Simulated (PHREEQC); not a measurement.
Synthetic water in mg/L, 45 °C, pH 2.64, pe 12.7:

```tsv
constituent	mg/L
Na	39.9
K	39
Ca	22.9
Mg	16.4
Cl	36.4
S(6) as SO4	417
Mn(2)	3.62
Si as SiO2	1.47
O(0) (dissolved oxygen)	0.646
Cu(2)	7.25
Ba	2.75
```

Valence states are taken as typed.

Computed with PHREEQC (ion-association model, phreeqc.dat).

No solid was allowed to form.

Problem. Order these Mn species by the share of Mn that they hold, largest first: MnSO4, MnCl+, Mn+2.

Solution. Mn+2 (75 %), MnSO4 (25 %), MnCl+ (0.20 %)

Problem. Order these S species by the share of S that they hold, largest first: HSO4-, CuSO4, CaSO4, SO4-2, MgSO4.

Solution. SO4-2 (72 %), HSO4- (18 %), MgSO4 (5.1 %), CaSO4 (2.7 %), CuSO4 (0.60 %)

The pH is 2.64 and the ionic strength 0.0119 mol/kgw. Saturation is exceeded, for instance for Barite; the values hold only as long as no solid forms. Away from 25 °C the constants follow the database's enthalpies or fits; those with neither stay at their 25 °C values.
